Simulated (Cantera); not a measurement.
Charge: 1 mol Ti(NMe2)4, 7.3 mol H2O, 12 mol N2, held at 1298 K and 0.470 bar.

Cantera equilibrium calculation (NASA polynomials, part measured and part estimated; ideal gas, pure solids and liquids). Candidate condensed phases: C, C6H6, C7H8, C8H18, H2O, Ti, TiC, TiN, TiO, TiO2, Ti2O3, Ti3O5, Ti4O7; 139 gas species. The feed counts by its element totals alone. Mutual solubility and eutectic melting of coexisting phases are not modelled. TiN: taken at fixed stoichiometry. Condensed phases not in the tables: Magnéli phases beyond Ti4O7. The numbers say what is thermodynamically allowed, not how fast it happens.

Base state: H2 0.488, N2 0.349, CO 0.162, CH4 0.000890, H2O 0.000345, HCN 8.38e-5, CO2 6.51e-5, NH3 1.18e-5 (mole fractions); condensed: C(graphite) + TiN(s) + Ti4O7(s).

Task: What changes in the equilibrium state with this change: H2O from 7.3 to 22 mol?

Result: 
| species | before | after |
|---|---|---|
| H2 | 0.488 | 0.422 |
| N2 | 0.349 | 0.250 |
| H2O | 0.000345 | 0.186 |
| CO2 | 6.51e-5 | 0.0287 |
| CO | 0.162 | 0.114 |
| CH4 | 0.000890 | 7.54e-7 |
| HCN | 8.38e-5 | 7.47e-8 |
| NH3 | 1.18e-5 | 8.04e-6 |
| C(graphite), mol | 1.59 | 0 |
| TiN(s), mol | 0.480 | 0 |
| Ti4O7(s), mol | 0.130 | 0 |
| TiO2(rutile), mol | 0 | 1.00 |
Gases not in the tables: TiO(OH)2.

Task: What changes in the equilibrium state with this change: temperature from 1298 K to 1175 K?

Result: 
```tsv
species	before	after
H2	0.488	0.496
N2	0.349	0.364
CO	0.162	0.136
CO2	6.51e-5	0.000236
HCN	8.38e-5	2.39e-5
H2O	0.000345	0.00110
CH4	0.000890	0.00222
C(graphite), mol	1.59	2.67
TiN(s), mol	0.480	0
Ti4O7(s), mol	0.130	0
TiO2(rutile), mol	0	1.00
```
